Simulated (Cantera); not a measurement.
Cantera with NASA thermochemical tables; ideal gases at 1 bar, condensed phases pure. Values are per mole of reaction as written; species without (g) are pure solids or liquids, kept so even where they would boil at 1 bar.

2 N(g) + HgO ⇌ N2O(g) + Hg, with ΔH° = -773.0 kJ and ΔS° = -81.0 J/K at 300 K.

**Question.** How far is the shortcut ΔG° ≈ ΔH°(300 K) − T·ΔS°(300 K) from the full temperature-dependent value at 525, 575, 625, 675, 725, 775 K?

**Answer.** 
| T (K) | shortcut (kJ) | full (kJ) | difference (kJ) | difference in log10 K |
|---|---|---|---|---|
| 525 | -730.5 | -729.2 | -1.3 | 0.13 |
| 575 | -726.4 | -724.5 | -1.9 | 0.18 |
| 625 | -722.4 | -719.8 | -2.6 | 0.22 |
| 675 | -718.4 | -715.0 | -3.4 | 0.26 |
| 725 | -714.3 | -710.1 | -4.2 | 0.30 |
| 775 | -710.3 | -705.1 | -5.1 | 0.35 |
The shortcut ignores the heat-capacity change of the reaction.
